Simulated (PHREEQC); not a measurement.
Part of a PHREEQC output (ion-association model, phreeqc.dat) (species under 1e-09 mol/kgw left out):

```
Initial solution 1.

-----------------------------Solution composition------------------------------

	Elements           Molality       Moles

	B                 2.600e-03   2.600e-03
	Cu(2)             1.300e-03   1.300e-03
	F                 1.040e-02   1.040e-02
	S(6)              4.620e-02   4.620e-02

----------------------------Description of solution----------------------------

                                       pH  =   1.328      Charge balance
                                       pe  =   4.000
    Specific Conductance (µS/cm,  38°C)  = 25626
                        Density (g/cm³)  =   0.99613
                               Volume (L)  =   1.00883
                        Activity of water  =   0.998
                 Ionic strength (mol/kgw)  =   6.984e-02
                       Mass of water (kg)  =   1.000e+00
                 Total alkalinity (eq/kg)  =  -1.002e-01
                       Temperature (°C)  =  38.00
                  Electrical balance (eq)  =   2.623e-15
 Percent error, 100*(Cat-|An|)/(Cat+|An|)  =   0.00
                               Iterations  =  14
                                  Total H  = 1.111145e+02
                                  Total O  = 5.569586e+01

----------------------------Distribution of species----------------------------

                                               Log       Log       Log    mole V
   Species          Molality    Activity  Molality  Activity     Gamma  cm³/mol

   H+              5.611e-02   4.697e-02    -1.251    -1.328    -0.077      0.00
   H2O             5.551e+01   9.981e-01     1.744    -0.001     0.000     18.14
B             2.600e-03
   H3BO3           1.577e-03   1.603e-03    -2.802    -2.795     0.007     40.07
   BF4-            9.307e-04   7.424e-04    -3.031    -3.129    -0.098     (0)
   BF3OH-          6.874e-05   5.483e-05    -4.163    -4.261    -0.098     (0)
   BF2(OH)2-       2.330e-05   1.859e-05    -4.633    -4.731    -0.098     (0)
   BF(OH)3-        6.544e-08   5.219e-08    -7.184    -7.282    -0.098     (0)
Cu(2)         1.300e-03
   Cu+2            9.090e-04   3.949e-04    -3.041    -3.404    -0.362    -26.18
   CuSO4           3.903e-04   3.966e-04    -3.409    -3.402     0.007     14.45
   CuF+            7.250e-07   5.783e-07    -6.140    -6.238    -0.098     (0)
F             1.040e-02
   HF              6.327e-03   6.430e-03    -2.199    -2.192     0.007     13.00
   BF4-            9.307e-04   7.424e-04    -3.031    -3.129    -0.098     (0)
   F-              9.157e-05   7.180e-05    -4.038    -4.144    -0.106     -1.07
   BF3OH-          6.874e-05   5.483e-05    -4.163    -4.261    -0.098     (0)
   BF2(OH)2-       2.330e-05   1.859e-05    -4.633    -4.731    -0.098     (0)
   HF2-            2.407e-06   1.920e-06    -5.618    -5.717    -0.098     22.72
   CuF+            7.250e-07   5.783e-07    -6.140    -6.238    -0.098     (0)
   BF(OH)3-        6.544e-08   5.219e-08    -7.184    -7.282    -0.098     (0)
S(6)          4.620e-02
   HSO4-           3.481e-02   2.776e-02    -1.458    -1.557    -0.098     41.18
   SO4-2           1.100e-02   4.514e-03    -1.959    -2.345    -0.387     16.66
   CuSO4           3.903e-04   3.966e-04    -3.409    -3.402     0.007     14.45

------------------------------Saturation indices-------------------------------

  Phase               SI** log IAP   log K(311 K,   1 atm)

  H2(g)           -10.74    -13.86   -3.13  H2
  H2O(g)           -1.19     -0.00    1.18  H2O
  O2(g)           -57.67    -60.64   -2.97  O2

**For a gas, SI = log10(fugacity). Fugacity = pressure * phi / 1 atm.
  For ideal gases, phi = 1.
```

### Question
What share of the Cu does its main species hold, and what mean charge does dissolved Cu carry?

### Answer
Cu+2 holds 70 % of the Cu; over all its species the charge per Cu is 1.40.

No solid was allowed to form. Complexes and solids missing from the database can't appear. Constants without temperature data keep their 25 °C values here. Real BF4- forms and hydrolyses slowly; the run takes it at equilibrium. Rows of some solids may be left out of the saturation table. The pe isn't typed and stays at its default of 4, so the indices of metals, sulfur and redox gases mean little. Solids whose constants lack an enthalpy keep their 25 °C log K in the table.
